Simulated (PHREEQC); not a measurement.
Make-up at 25 °C: 0.0012 mol/kgw CaSO4, 0.00027 mol/kgw NaHCO3, 0.2 mol/kgw NaCl and 0.12 mol/kgw HNO3. Closed to the air; pH follows from the charge balance.

Model: ion-association model, wateq4f.dat, run in PHREEQC.

**Question.** Give the saturation index SI = log(IAP/K) of Halite (NaCl), Gypsum (CaSO4:2H2O), Mirabilite (Na2SO4:10H2O), before anything precipitates. Which could form?

**Answer.** Halite -3.29; Gypsum -3.08; Mirabilite -4.79. All of them are undersaturated. (pH 1.03.)
